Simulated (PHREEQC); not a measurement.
Model water analysis in mmol/kgw, 45 °C, pH 7.21:

```csv
constituent,mmol/kgw
Na,86.7
K,0.0621
Ca,0.793
Mg,10.5
Cl,83.7
S(6),5.87
Alkalinity (meq/kgw),9.39
Li,0.0552
Ba,0.02
Br,0.662
```

Valence states are taken as typed.

The numbers come from PHREEQC with the Pitzer model, pitzer.dat.

The ionic strength comes out as 0.125 mol/kgw. What activity coefficients do Mg+2, Li+, Br-, Cl-, SO4-2 get?

Mg+2 0.32, Li+ 0.77, Br- 0.75, Cl- 0.75, SO4-2 0.25. Single-ion values are on the MacInnes scale.

This is a speciation only: nothing precipitates in the calculation. The solution is supersaturated, for example in Barite, Magnesite (slow to form), so a real one may precipitate; this is no full list. Constants without temperature data keep their 25 °C values here.
